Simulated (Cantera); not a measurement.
Predominance diagram of Fe at 1750 K against the partial pressures of O₂ and S₂ (log10, bar). Standard-state values (1 bar) from the NASA 1993 polynomials, evaluated with Cantera. Candidates: Fe(δ), FeO(l), FeS(l), Fe₂O₃(s), Fe₃O₄(s). Only these pure phases compete in this equilibrium. FeO, FeS: taken at fixed stoichiometry.

Q: Which phase is stable at these pairs, and which metal-bearing vapour leads over it? (-20, -5.3); (-21, -8); (-9, -7.1); (-15, -0.8); (-16, 1); (-13, -3.5); (-20, -4.4)

A: 
```json
[
 {"log p(O₂)": "-20", "log p(S₂)": "-5.3", "phase": "Fe(δ)", "chief vapour": "Fe", "log p (bar)": "-4.9"},
 {"log p(O₂)": "-21", "log p(S₂)": "-8", "phase": "Fe(δ)", "chief vapour": "Fe", "log p (bar)": "-4.9"},
 {"log p(O₂)": "-9", "log p(S₂)": "-7.1", "phase": "FeO(l)", "chief vapour": "Fe", "log p (bar)": "-5.2"},
 {"log p(O₂)": "-15", "log p(S₂)": "-0.8", "phase": "FeS(l)", "chief vapour": "Fe", "log p (bar)": "-6.2"},
 {"log p(O₂)": "-16", "log p(S₂)": "1", "phase": "FeS(l)", "chief vapour": "Fe", "log p (bar)": "-7.1"},
 {"log p(O₂)": "-13", "log p(S₂)": "-3.5", "phase": "FeS(l)", "chief vapour": "Fe", "log p (bar)": "-4.9"},
 {"log p(O₂)": "-20", "log p(S₂)": "-4.4", "phase": "Fe(δ)", "chief vapour": "Fe", "log p (bar)": "-4.9"}
]
```
